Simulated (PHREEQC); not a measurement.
PHREEQC input (ion-association model, wateq4f.dat):

```
SOLUTION 1
  temp 50
  units mmol/kgw
  pH 7 charge
  N(5) 26
  Pb 13
  Cl 0.3
  Na 0.3
END
```

Output (species under 1e-08 mol/kgw left out):

```
Initial solution 1.

-----------------------------Solution composition------------------------------

	Elements           Molality       Moles

	Cl                3.000e-04   3.000e-04
	N(5)              2.600e-02   2.600e-02
	Na                3.000e-04   3.000e-04
	Pb                1.300e-02   1.300e-02

----------------------------Description of solution----------------------------

                                       pH  =   4.895      Charge balance
                                       pe  =   4.000
                        Activity of water  =   0.999
                 Ionic strength (mol/kgw)  =   3.538e-02
                       Mass of water (kg)  =   1.000e+00
                 Total alkalinity (eq/kg)  =   2.759e-15
                       Temperature (°C)  =  50.00
                  Electrical balance (eq)  =   7.046e-12
 Percent error, 100*(Cat-|An|)/(Cat+|An|)  =   0.00
                               Iterations  =   6
                                  Total H  = 1.110125e+02
                                  Total O  = 5.558423e+01

----------------------------Distribution of species----------------------------

                                               Log       Log       Log    mole V
   Species          Molality    Activity  Molality  Activity     Gamma  cm³/mol

   H+              1.477e-05   1.274e-05    -4.831    -4.895    -0.064      0.00
   H2O             5.551e+01   9.994e-01     1.744    -0.000     0.000     18.23
Cl            3.000e-04
   Cl-             2.185e-04   1.809e-04    -3.661    -3.743    -0.082     (0)
   PbCl+           8.151e-05   6.796e-05    -4.089    -4.168    -0.079     (0)
   PbCl2           1.256e-08   1.266e-08    -7.901    -7.897     0.004     (0)
N(5)          2.600e-02
   NO3-            2.412e-02   1.985e-02    -1.618    -1.702    -0.085     (0)
   PbNO3+          1.876e-03   1.564e-03    -2.727    -2.806    -0.079     (0)
Na            3.000e-04
   Na+             3.000e-04   2.508e-04    -3.523    -3.601    -0.078     (0)
Pb            1.300e-02
   Pb+2            1.102e-02   5.327e-03    -1.958    -2.274    -0.316     (0)
   PbNO3+          1.876e-03   1.564e-03    -2.727    -2.806    -0.079     (0)
   PbCl+           8.151e-05   6.796e-05    -4.089    -4.168    -0.079     (0)
   PbOH+           9.773e-06   8.149e-06    -5.010    -5.089    -0.079     (0)
   Pb2OH+3         4.991e-06   9.717e-07    -5.302    -6.012    -0.711     (0)
   PbCl2           1.256e-08   1.266e-08    -7.901    -7.897     0.004     (0)

------------------------------Saturation indices-------------------------------

  Phase               SI** log IAP   log K(323 K,   1 atm)

  Cotunnite        -5.31     -9.76   -4.45  PbCl2
  H2(g)           -17.79    -21.04   -3.25  H2
  H2O(g)           -0.91     -0.00    0.91  H2O
  Halite           -8.98     -7.34    1.63  NaCl
  Litharge         -4.28      7.52   11.79  PbO
  Massicot         -4.44      7.52   11.96  PbO
  Minium          -27.53     40.34   67.86  Pb3O4
  O2(g)           -39.83    -42.86   -3.03  O2
  Pb(OH)2           0.16      7.52    7.36  Pb(OH)2
  Pb2O(OH)2       -11.17     15.03   26.20  PbO:Pb(OH)2
  Pb2O3           -28.22     32.82   61.04  Pb2O3
  PbMetal         -14.57    -10.27    4.29  Pb
  PbO:0.3H2O       -5.46      7.52   12.98  PbO:0.33H2O
  Plattnerite     -19.98     25.31   45.29  PbO2

**For a gas, SI = log10(fugacity). Fugacity = pressure * phi / 1 atm.
  For ideal gases, phi = 1.
```

Precipitation was switched off in this run. Examples of supersaturated solids here: Pb(OH)2. Others may be too. At this temperature some constants are extrapolated from 25 °C, and those without enthalpy data are left unchanged. Rows of some solids may be left out of the saturation table. The pe isn't typed and stays at its default of 4, so the indices of metals, sulfur and redox gases mean little. Solids whose constants lack an enthalpy keep their 25 °C log K in the table.
